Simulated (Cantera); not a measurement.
Standard-state values (1 bar) from the NASA 1993 polynomials, evaluated with Cantera. Values are per mole of reaction as written; species without (g) are pure solids or liquids, kept so even where they would boil at 1 bar.

Q: Between 873 and 1223 K, where is each reaction favourable under standard conditions?
- 6 H(g) + 2 B2O3(g) ⇌ 4 B + 3 H2O2(g)

A: 
- 6 H(g) + 2 B2O3(g) ⇌ 4 B + 3 H2O2(g): ΔG° is 441 kJ at 873 K and 651 kJ at 1223 K; it stays positive (K < 1). ΔH° is -86 kJ and ΔS° -603 J/K at 1223 K.
